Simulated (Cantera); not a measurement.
Source: NASA polynomial tables (part measured, part estimated), evaluated in Cantera. Values are per mole of reaction as written; species without (g) are pure solids or liquids, kept so even where they would boil at 1 bar.

6 NO₂(g) + 8 CrN = 4 Cr₂O₃ + 7 N₂(g)

```json
[
 {"T (K)": "598", "ΔH° (kJ)": "___", "ΔS° (J/K)": "___", "ΔG° (kJ)": "___", "log10 K": "___"},
 {"T (K)": "673", "ΔH° (kJ)": "___", "ΔS° (J/K)": "___", "ΔG° (kJ)": "___", "log10 K": "___"},
 {"T (K)": "748", "ΔH° (kJ)": "-3799.1", "ΔS° (J/K)": "-58.6", "ΔG° (kJ)": "-3755.3", "log10 K": "262.24"},
 {"T (K)": "823", "ΔH° (kJ)": "-3798.9", "ΔS° (J/K)": "-58.4", "ΔG° (kJ)": "-3750.9", "log10 K": "238.06"},
 {"T (K)": "898", "ΔH° (kJ)": "___", "ΔS° (J/K)": "___", "ΔG° (kJ)": "___", "log10 K": "___"},
 {"T (K)": "973", "ΔH° (kJ)": "-3799.2", "ΔS° (J/K)": "-58.7", "ΔG° (kJ)": "-3742.1", "log10 K": "200.89"},
 {"T (K)": "1048", "ΔH° (kJ)": "-3799.7", "ΔS° (J/K)": "-59.1", "ΔG° (kJ)": "-3737.7", "log10 K": "186.29"},
 {"T (K)": "1123", "ΔH° (kJ)": "-3800.2", "ΔS° (J/K)": "-59.6", "ΔG° (kJ)": "-3733.3", "log10 K": "173.64"},
 {"T (K)": "1198", "ΔH° (kJ)": "-3800.8", "ΔS° (J/K)": "-60.1", "ΔG° (kJ)": "-3728.8", "log10 K": "162.58"}
]
```

Task: Some entries are withheld; supply them.

Result: 
- 598, ΔH° (kJ): -3800.1
- 598, ΔS° (J/K): -60.1
- 598, ΔG° (kJ): -3764.2
- 598, log10 K: 328.79
- 673, ΔH° (kJ): -3799.5
- 673, ΔS° (J/K): -59.2
- 673, ΔG° (kJ): -3759.7
- 673, log10 K: 291.80
- 898, ΔH° (kJ): -3799.0
- 898, ΔS° (J/K): -58.4
- 898, ΔG° (kJ): -3746.5
- 898, log10 K: 217.92
